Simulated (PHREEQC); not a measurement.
Part of a PHREEQC output (ion-association model, wateq4f.dat) (species under 1e-09 mol/kgw left out):

```
Initial solution 1.

-----------------------------Solution composition------------------------------

	Elements           Molality       Moles

	Cl                1.520e-02   1.520e-02
	Cu(2)             7.600e-03   7.600e-03
	F                 7.300e-04   7.300e-04
	Mn(2)             1.200e-01   1.200e-01
	Na                7.300e-04   7.300e-04
	S(6)              1.200e-01   1.200e-01

----------------------------Description of solution----------------------------

                                       pH  =   5.297      Charge balance
                                       pe  =   4.000
                        Activity of water  =   0.996
                 Ionic strength (mol/kgw)  =   2.728e-01
                       Mass of water (kg)  =   1.000e+00
                 Total alkalinity (eq/kg)  =  -1.757e-15
                       Temperature (°C)  =  25.00
                  Electrical balance (eq)  =  -7.233e-14
 Percent error, 100*(Cat-|An|)/(Cat+|An|)  =  -0.00
                               Iterations  =  11
                                  Total H  = 1.110125e+02
                                  Total O  = 5.598624e+01

----------------------------Distribution of species----------------------------

                                               Log       Log       Log    mole V
   Species          Molality    Activity  Molality  Activity     Gamma  cm³/mol

   H+              6.423e-06   5.047e-06    -5.192    -5.297    -0.105      0.00
   OH-             2.900e-09   1.977e-09    -8.538    -8.704    -0.166     (0)
   H2O             5.551e+01   9.965e-01     1.744    -0.002     0.000     18.07
Cl            1.520e-02
   Cl-             1.408e-02   9.687e-03    -1.851    -2.014    -0.162     (0)
   MnCl+           1.072e-03   7.708e-04    -2.970    -3.113    -0.143     (0)
   CuCl+           4.349e-05   3.023e-05    -4.362    -4.520    -0.158     (0)
   MnCl2           3.061e-06   3.260e-06    -5.514    -5.487     0.027     (0)
   CuCl2           1.477e-07   1.573e-07    -6.831    -6.803     0.027     (0)
   MnCl3-          1.210e-08   8.697e-09    -7.917    -8.061    -0.143     (0)
Cu(2)         7.600e-03
   Cu+2            3.884e-03   1.159e-03    -2.411    -2.936    -0.525     (0)
   CuSO4           3.640e-03   3.876e-03    -2.439    -2.412     0.027     (0)
   CuCl+           4.349e-05   3.023e-05    -4.362    -4.520    -0.158     (0)
   CuF+            1.238e-05   9.108e-06    -4.907    -5.041    -0.133     (0)
   Cu2(OH)2+2      7.824e-06   2.293e-06    -5.107    -5.640    -0.533     (0)
   CuOH+           3.294e-06   2.289e-06    -5.482    -5.640    -0.158     (0)
   Cu(OH)2         8.869e-07   9.443e-07    -6.052    -6.025     0.027     (0)
   CuCl2           1.477e-07   1.573e-07    -6.831    -6.803     0.027     (0)
F             7.300e-04
   F-              6.333e-04   4.317e-04    -3.198    -3.365    -0.166     (0)
   MnF+            8.115e-05   5.834e-05    -4.091    -4.234    -0.143     (0)
   CuF+            1.238e-05   9.108e-06    -4.907    -5.041    -0.133     (0)
   HF              3.069e-06   3.267e-06    -5.513    -5.486     0.027     (0)
   NaF             1.146e-07   1.221e-07    -6.941    -6.913     0.027     (0)
   HF2-            7.939e-09   5.412e-09    -8.100    -8.267    -0.166     (0)
Mn(2)         1.200e-01
   Mn+2            6.543e-02   1.953e-02    -1.184    -1.709    -0.525     (0)
   MnSO4           5.341e-02   5.687e-02    -1.272    -1.245     0.027     (0)
   MnCl+           1.072e-03   7.708e-04    -2.970    -3.113    -0.143     (0)
   MnF+            8.115e-05   5.834e-05    -4.091    -4.234    -0.143     (0)
   MnCl2           3.061e-06   3.260e-06    -5.514    -5.487     0.027     (0)
   MnOH+           1.379e-07   9.913e-08    -6.860    -7.004    -0.143     (0)
   MnCl3-          1.210e-08   8.697e-09    -7.917    -8.061    -0.143     (0)
Na            7.300e-04
   Na+             6.744e-04   4.914e-04    -3.171    -3.309    -0.138     (0)
   NaSO4-          5.544e-05   4.032e-05    -4.256    -4.394    -0.138     (0)
   NaF             1.146e-07   1.221e-07    -6.941    -6.913     0.027     (0)
S(6)          1.200e-01
   SO4-2           6.288e-02   1.637e-02    -1.201    -1.786    -0.584     (0)
   MnSO4           5.341e-02   5.687e-02    -1.272    -1.245     0.027     (0)
   CuSO4           3.640e-03   3.876e-03    -2.439    -2.412     0.027     (0)
   NaSO4-          5.544e-05   4.032e-05    -4.256    -4.394    -0.138     (0)
   HSO4-           1.136e-05   8.034e-06    -4.945    -5.095    -0.150     (0)

------------------------------Saturation indices-------------------------------

  Phase               SI** log IAP   log K(298 K,   1 atm)

  Antlerite         2.30     10.59    8.29  Cu3(OH)4SO4
  Atacamite         0.66      8.00    7.34  Cu2(OH)3Cl
  Birnessite      -16.13     27.48   43.60  MnO2
  Brochantite       2.90     18.24   15.34  Cu4(OH)6SO4
  Chalcanthite     -2.09     -4.73   -2.64  CuSO4:5H2O
  Cu(OH)2          -0.98      7.66    8.64  Cu(OH)2
  CuF2             -9.05     -9.67   -0.62  CuF2
  CuF2:2H2O        -5.12     -9.67   -4.55  CuF2:2H2O
  CuOCuSO4         -8.59      2.94   11.53  CuO:CuSO4
  CuSO4            -7.73     -4.72    3.01  CuSO4
  H2(g)           -18.59    -21.74   -3.15  H2
  H2O(g)           -1.51     -0.00    1.51  H2O
  Halite           -6.90     -5.32    1.58  NaCl
  Hausmannite     -15.79     45.24   61.03  Mn3O4
  Langite           1.45     18.24   16.79  Cu4(OH)6SO4:H2O
  Manganite        -7.16     18.18   25.34  MnOOH
  Melanothallite  -10.69     -6.96    3.73  CuCl2
  Mirabilite       -7.30     -8.42   -1.11  Na2SO4:10H2O
  MnCl2:4H2O       -8.45     -5.74    2.71  MnCl2:4H2O
  MnSO4            -6.16     -3.50    2.67  MnSO4
  Nsutite         -15.09     27.48   42.56  MnO2
  O2(g)           -46.00    -48.90   -2.89  O2
  Pyrochroite      -6.32      8.88   15.20  Mn(OH)2
  Pyrolusite      -13.90     27.48   41.38  MnO2
  Tenorite          0.04      7.66    7.62  CuO
  Thenardite       -8.22     -8.40   -0.18  Na2SO4

**For a gas, SI = log10(fugacity). Fugacity = pressure * phi / 1 atm.
  For ideal gases, phi = 1.
```

Task: What share of the Mn does its main species hold, and what mean charge does dissolved Mn carry?

Result: Mn+2 holds 55 % of the Mn; over all its species the charge per Mn is 1.10.

No solid was allowed to form. Saturation is exceeded, for instance for Antlerite, Brochantite; the values hold only as long as no solid forms. Rows of some solids may be left out of the saturation table. The pe isn't typed and stays at its default of 4, so the indices of metals, sulfur and redox gases mean little.
